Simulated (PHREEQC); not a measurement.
PHREEQC input (ion-association model, wateq4f.dat):

```
SOLUTION 1
  temp 25
  units mmol/kgw
  pH 7 charge
  Cl 0.24
  Pb 0.12
  Br 0.058
  K 0.058
END
```

Output:

```
Initial solution 1.

-----------------------------Solution composition------------------------------

	Elements           Molality       Moles

	Br                5.800e-05   5.800e-05
	Cl                2.400e-04   2.400e-04
	K                 5.800e-05   5.800e-05
	Pb                1.200e-04   1.200e-04

----------------------------Description of solution----------------------------

                                       pH  =   5.839      Charge balance
                                       pe  =   4.000
                        Activity of water  =   1.000
                 Ionic strength (mol/kgw)  =   4.138e-04
                       Mass of water (kg)  =   1.000e+00
                 Total alkalinity (eq/kg)  =   2.727e-19
                       Temperature (°C)  =  25.00
                  Electrical balance (eq)  =   1.304e-17
 Percent error, 100*(Cat-|An|)/(Cat+|An|)  =   0.00
                               Iterations  =   6
                                  Total H  = 1.110124e+02
                                  Total O  = 5.550622e+01

----------------------------Distribution of species----------------------------

                                               Log       Log       Log    mole V
   Species          Molality    Activity  Molality  Activity     Gamma  cm³/mol

   H+              1.482e-06   1.449e-06    -5.829    -5.839    -0.010      0.00
   OH-             7.072e-09   6.908e-09    -8.150    -8.161    -0.010     (0)
   H2O             5.551e+01   1.000e+00     1.744    -0.000     0.000     18.07
Br            5.800e-05
   Br-             5.764e-05   5.631e-05    -4.239    -4.249    -0.010     (0)
   PbBr+           3.622e-07   3.539e-07    -6.441    -6.451    -0.010     (0)
   PbBr2           9.321e-12   9.322e-12   -11.031   -11.030     0.000     (0)
Cl            2.400e-04
   Cl-             2.390e-04   2.335e-04    -3.622    -3.632    -0.010     (0)
   PbCl+           1.015e-06   9.921e-07    -5.993    -6.003    -0.010     (0)
   PbCl2           3.671e-10   3.671e-10    -9.435    -9.435     0.000     (0)
   PbCl3-          6.968e-14   6.808e-14   -13.157   -13.167    -0.010     (0)
   PbCl4-2         8.350e-18   7.608e-18   -17.078   -17.119    -0.040     (0)
H(0)          2.973e-23
   H2              1.486e-23   1.487e-23   -22.828   -22.828     0.000     (0)
K             5.800e-05
   K+              5.800e-05   5.666e-05    -4.237    -4.247    -0.010     (0)
O(0)          0.000e+00
   O2              0.000e+00   0.000e+00   -46.724   -46.724     0.000     (0)
Pb            1.200e-04
   Pb+2            1.171e-04   1.067e-04    -3.931    -3.972    -0.040     (0)
   PbOH+           1.470e-06   1.436e-06    -5.833    -5.843    -0.010     (0)
   PbCl+           1.015e-06   9.921e-07    -5.993    -6.003    -0.010     (0)
   PbBr+           3.622e-07   3.539e-07    -6.441    -6.451    -0.010     (0)
   Pb2OH+3         4.231e-09   3.432e-09    -8.374    -8.464    -0.091     (0)
   Pb(OH)2         3.856e-10   3.856e-10    -9.414    -9.414     0.000     (0)
   PbCl2           3.671e-10   3.671e-10    -9.435    -9.435     0.000     (0)
   PbBr2           9.321e-12   9.322e-12   -11.031   -11.030     0.000     (0)
   Pb3(OH)4+2      3.990e-13   3.635e-13   -12.399   -12.439    -0.040     (0)
   PbCl3-          6.968e-14   6.808e-14   -13.157   -13.167    -0.010     (0)
   Pb(OH)3-        3.127e-15   3.055e-15   -14.505   -14.515    -0.010     (0)
   PbCl4-2         8.350e-18   7.608e-18   -17.078   -17.119    -0.040     (0)
   Pb(OH)4-2       5.301e-21   4.830e-21   -20.276   -20.316    -0.040     (0)

------------------------------Saturation indices-------------------------------

  Phase               SI** log IAP   log K(298 K,   1 atm)

  Cotunnite        -6.47    -11.24   -4.77  PbCl2
  H2(g)           -19.68    -22.83   -3.15  H2
  H2O(g)           -1.51     -0.00    1.51  H2O
  Litharge         -5.01      7.71   12.72  PbO
  Massicot         -5.20      7.71   12.91  PbO
  Minium          -30.89     42.80   73.69  Pb3O4
  O2(g)           -43.83    -46.72   -2.89  O2
  Pb(OH)2          -0.44      7.71    8.15  Pb(OH)2
  Pb2O(OH)2       -10.79     15.41   26.20  PbO:Pb(OH)2
  Pb2O3           -25.95     35.09   61.04  Pb2O3
  PbMetal         -16.24    -11.97    4.27  Pb
  PbO:0.3H2O       -5.27      7.71   12.98  PbO:0.33H2O
  Plattnerite     -21.92     27.38   49.30  PbO2

**For a gas, SI = log10(fugacity). Fugacity = pressure * phi / 1 atm.
  For ideal gases, phi = 1.
```

No solid was allowed to form. Species that the database lacks are ignored. Rows of some solids may be left out of the saturation table. The pe isn't typed and stays at its default of 4, so the indices of metals, sulfur and redox gases mean little.
